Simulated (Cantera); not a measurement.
An isothermal, constant-pressure homogeneous reactor starts with 2.62 % C2H4, 0.349 % O2, 97.0 % N2, equivalence ratio 22, at 1350 K and 7500 Torr.

Computed with Cantera and GRI-Mech 3.0 (53 species, 325 reactions). GRI-Mech 3.0 was tuned for natural gas; its chemistry of ethylene as a main component is partial and can be far from experiment. GRI-Mech 3.0 stops at C3 and has no aromatics, soot or wall deposition, so with more carbon than oxygen in the feed, carbon stays in small species such as C2H2 where larger ones or solid carbon would form.

One state of this run: x C2H4 = 0.0129; x O2 = 7.12e-6; x CH3 = 3.27e-6; x NO = 9.64e-10; x CH2 = 9.46e-9. x: mole fraction; the columns are a selection and need not sum to one.

Which value of t (s) does it belong to?
A. 0.000591
B. 0.00175
C. 0.00516
D. 0.393

C, 0.00516
